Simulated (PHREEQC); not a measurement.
Part of a PHREEQC output (ion-association model, phreeqc.dat) (species under 1e-09 mol/kgw left out):

```
Initial solution 1.

-----------------------------Solution composition------------------------------

	Elements           Molality       Moles

	Cl                3.800e-03   3.800e-03
	Zn                1.900e-03   1.900e-03

----------------------------Description of solution----------------------------

                                       pH  =   5.543      Charge balance
                                       pe  =   4.000
    Specific Conductance (µS/cm,  49°C)  = 720
                        Density (g/cm³)  =   0.98872
                               Volume (L)  =   1.01168
                        Activity of water  =   1.000
                 Ionic strength (mol/kgw)  =   5.624e-03
                       Mass of water (kg)  =   1.000e+00
                 Total alkalinity (eq/kg)  =   2.615e-13
                       Temperature (°C)  =  49.00
                  Electrical balance (eq)  =   6.207e-12
 Percent error, 100*(Cat-|An|)/(Cat+|An|)  =   0.00
                               Iterations  =   6
                                  Total H  = 1.110124e+02
                                  Total O  = 5.550622e+01

----------------------------Distribution of species----------------------------

                                               Log       Log       Log    mole V
   Species          Molality    Activity  Molality  Activity     Gamma  cm³/mol

   H+              3.087e-06   2.863e-06    -5.510    -5.543    -0.033      0.00
   OH-             1.960e-08   1.800e-08    -7.708    -7.745    -0.037     -3.73
   H2O             5.551e+01   9.999e-01     1.744    -0.000     0.000     18.23
Cl            3.800e-03
   Cl-             3.764e-03   3.459e-03    -2.424    -2.461    -0.037     18.30
   ZnCl+           3.615e-05   3.325e-05    -4.442    -4.478    -0.036      3.63
   ZnCl2           1.315e-07   1.317e-07    -6.881    -6.880     0.001     67.12
   ZnOHCl          5.357e-08   5.364e-08    -7.271    -7.271     0.001     (0)
Zn            1.900e-03
   Zn+2            1.861e-03   1.341e-03    -2.730    -2.873    -0.142    -26.66
   ZnCl+           3.615e-05   3.325e-05    -4.442    -4.478    -0.036      3.63
   ZnOH+           3.010e-06   2.768e-06    -5.521    -5.558    -0.036     (0)
   ZnCl2           1.315e-07   1.317e-07    -6.881    -6.880     0.001     67.12
   ZnOHCl          5.357e-08   5.364e-08    -7.271    -7.271     0.001     (0)
   Zn(OH)2         2.056e-09   2.059e-09    -8.687    -8.686     0.001     (0)

------------------------------Saturation indices-------------------------------

  Phase               SI** log IAP   log K(322 K,   1 atm)

  H2(g)           -19.20    -22.33   -3.14  H2
  H2O(g)           -0.94     -0.00    0.94  H2O
  O2(g)           -37.52    -40.55   -3.03  O2
  Zn(OH)2(e)       -3.29      8.21   11.50  Zn(OH)2

**For a gas, SI = log10(fugacity). Fugacity = pressure * phi / 1 atm.
  For ideal gases, phi = 1.
```

Q: What share of the Zn does its main species hold, and what mean charge does dissolved Zn carry?

A: Zn+2 holds 98 % of the Zn; over all its species the charge per Zn is 1.98.

This is a speciation only: nothing precipitates in the calculation. Away from 25 °C the constants follow the database's enthalpies or fits; those with neither stay at their 25 °C values. Rows of some solids may be left out of the saturation table. The pe isn't typed and stays at its default of 4, so the indices of metals, sulfur and redox gases mean little. Solids whose constants lack an enthalpy keep their 25 °C log K in the table.
